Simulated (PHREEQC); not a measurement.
Part of a PHREEQC output (ion-association model, wateq4f.dat) (species under 1e-09 mol/kgw left out):

```
Initial solution 1.

-----------------------------Solution composition------------------------------

	Elements           Molality       Moles

	Br                1.600e-01   1.600e-01
	Cl                1.322e-03   1.322e-03
	Cu(2)             7.600e-05   7.600e-05
	Fe(3)             3.900e-04   3.900e-04

----------------------------Description of solution----------------------------

                                       pH  =   0.891      Charge balance
                                       pe  =   4.000
                        Activity of water  =   0.995
                 Ionic strength (mol/kgw)  =   1.625e-01
                       Mass of water (kg)  =   1.000e+00
                 Total alkalinity (eq/kg)  =  -1.608e-01
                       Temperature (°C)  =  35.00
                  Electrical balance (eq)  =   3.052e-17
 Percent error, 100*(Cat-|An|)/(Cat+|An|)  =   0.00
                               Iterations  =  14
                                  Total H  = 1.111725e+02
                                  Total O  = 5.550623e+01

----------------------------Distribution of species----------------------------

                                               Log       Log       Log    mole V
   Species          Molality    Activity  Molality  Activity     Gamma  cm³/mol

   H+              1.600e-01   1.285e-01    -0.796    -0.891    -0.095      0.00
   H2O             5.551e+01   9.945e-01     1.744    -0.002     0.000     18.12
Br            1.600e-01
   Br-             1.600e-01   1.203e-01    -0.796    -0.920    -0.124     (0)
Cl            1.322e-03
   Cl-             1.315e-03   9.522e-04    -2.881    -3.021    -0.140     (0)
   FeCl+2          6.377e-06   2.004e-06    -5.195    -5.698    -0.503     (0)
   CuCl+           1.464e-07   1.069e-07    -6.834    -6.971    -0.137     (0)
   FeCl2+          8.342e-09   6.272e-09    -8.079    -8.203    -0.124     (0)
Cu(2)         7.600e-05
   Cu+2            7.585e-05   2.597e-05    -4.120    -4.586    -0.466     (0)
   CuCl+           1.464e-07   1.069e-07    -6.834    -6.971    -0.137     (0)
Fe(3)         3.900e-04
   Fe+3            3.691e-04   5.129e-05    -3.433    -4.290    -0.857     (0)
   FeOH+2          1.441e-05   4.530e-06    -4.841    -5.344    -0.503     (0)
   FeCl+2          6.377e-06   2.004e-06    -5.195    -5.698    -0.503     (0)
   Fe2(OH)2+4      3.550e-08   3.703e-10    -7.450    -9.431    -1.982     (0)
   Fe(OH)2+        2.218e-08   1.676e-08    -7.654    -7.776    -0.122     (0)
   FeCl2+          8.342e-09   6.272e-09    -8.079    -8.203    -0.124     (0)

------------------------------Saturation indices-------------------------------

  Phase               SI** log IAP   log K(308 K,   1 atm)

  Atacamite       -16.42     -9.53    6.90  Cu2(OH)3Cl
  Cu(OH)2         -11.09     -2.81    8.28  Cu(OH)2
  Fe(OH)2.7Cl.3     0.24     -2.80   -3.04  Fe(OH)2.7Cl0.3
  Fe(OH)3(a)       -6.51     -1.62    4.89  Fe(OH)3
  Goethite         -0.28     -1.62   -1.34  FeOOH
  H2(g)            -9.78    -12.97   -3.19  H2
  H2O(g)           -1.26     -0.00    1.26  H2O
  Hematite          1.50     -3.24   -4.74  Fe2O3
  Maghemite        -9.63     -3.24    6.39  Fe2O3
  Melanothallite  -14.07    -10.63    3.44  CuCl2
  O2(g)           -60.36    -63.31   -2.96  O2
  Tenorite        -10.06     -2.81    7.26  CuO

**For a gas, SI = log10(fugacity). Fugacity = pressure * phi / 1 atm.
  For ideal gases, phi = 1.
```

**Question.** What share of the Fe does its main species hold, and what mean charge does dissolved Fe carry?

**Answer.** Fe+3 holds 95 % of the Fe; over all its species the charge per Fe is 2.95.

Precipitation was switched off in this run. Saturation is exceeded, for instance for Hematite (slow to form); the values hold only as long as no solid forms. Rows of some solids may be left out of the saturation table. The pe isn't typed and stays at its default of 4, so the indices of metals, sulfur and redox gases mean little. Solids whose constants lack an enthalpy keep their 25 °C log K in the table.
